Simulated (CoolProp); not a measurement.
The fluid at 293.15 K and 4.12 MPa is throttled through a valve to 1.62 MPa with no heat exchange. The same conditions are run with several fluids, on thermodynamics alone (safety and materials aside).

Values from CoolProp's reference Helmholtz-energy equation of state of each fluid (acetone: Lemmon 2006; o-xylene: Zhou 2012; R407C: Lemmon 2003; R1234ze(Z): Akasaka 2019; vinyl chloride: Thol 2022). Blends and air are pseudo-pure fits.

```
fluid           temperature change (K)  final density (kg/m³)
--------------  ----------------------  ---------------------
acetone                     (withheld)             (withheld)
o-xylene                          +1.2                    880
R407C                       (withheld)             (withheld)
R1234ze(Z)                        +0.7             (withheld)
vinyl chloride                    +0.7             (withheld)
```

Q: Fill in the missing entries.

A: 
- acetone, temperature change (K): +0.9
- acetone, final density (kg/m³): 791
- R407C, temperature change (K): -0.0
- R407C, final density (kg/m³): 1160
- R1234ze(Z), final density (kg/m³): 1240
- vinyl chloride, final density (kg/m³): 910
